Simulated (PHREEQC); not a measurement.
**Acid mine or pickling water (model solution)**

Synthetic water in mmol/kgw, 20 °C, pH 2.95, pe 11:

| constituent | mmol/kgw |
|---|---|
| Na | 83.3 |
| K | 5.6 |
| Ca | 0.336 |
| Mg | 6.43 |
| Cl | 41.9 |
| S(6) | 33.3 |
| Sr | 2.51 |
| Zn | 0.0424 |
| Cu(2) | 0.785 |
| Li | 0.0871 |
| Fe(3) | 0.0196 |

Valence states are taken as typed.

The numbers come from PHREEQC with the ion-association model, wateq4f.dat.

Each row changes one thing in this solution. Precipitation was switched off in this run.

```json
[
 {"case": "as made", "ionic strength (mol/kgw)": "0.129", "Na+ (mol/kgw)": "0.0800", "SO4-2 (mol/kgw)": "0.0247", "K+ (mol/kgw)": "0.00532", "Mg+2 (mol/kgw)": "0.00388", "NaSO4- (mol/kgw)": "0.00329", "SI of Jarosite-K (KFe3(SO4)2(OH)6)": "-0.69", "SI of Celestite (SrSO4)": "+1.33"},
 {"case": "all concentrations times 2 at the same typed pH", "ionic strength (mol/kgw)": "0.247", "Na+ (mol/kgw)": "0.158", "SO4-2 (mol/kgw)": "0.0458", "K+ (mol/kgw)": "0.0104", "Mg+2 (mol/kgw)": "0.00716", "NaSO4- (mol/kgw)": "0.00954", "SI of Jarosite-K (KFe3(SO4)2(OH)6)": "+0.17", "SI of Celestite (SrSO4)": "+1.69"},
 {"case": "temperature from 20 to 5 °C at the same typed pH", "ionic strength (mol/kgw)": "0.132", "Na+ (mol/kgw)": "0.0802", "SO4-2 (mol/kgw)": "?", "K+ (mol/kgw)": "0.00537", "Mg+2 (mol/kgw)": "0.00440", "NaSO4- (mol/kgw)": "0.00314", "SI of Jarosite-K (KFe3(SO4)2(OH)6)": "-1.44", "SI of Celestite (SrSO4)": "?"}
]
```

Problem. Complete the blanks.

Solution. 
- temperature from 20 to 5 °C at the same typed pH, SO4-2 (mol/kgw): 0.0258
- temperature from 20 to 5 °C at the same typed pH, SI of Celestite (SrSO4): +1.41

Species that the database lacks are ignored. Some of these states are supersaturated (in Celestite, Hematite (slow to form), Jarosite-K, for instance). Away from 25 °C the constants follow the database's enthalpies or fits; those with neither stay at their 25 °C values.
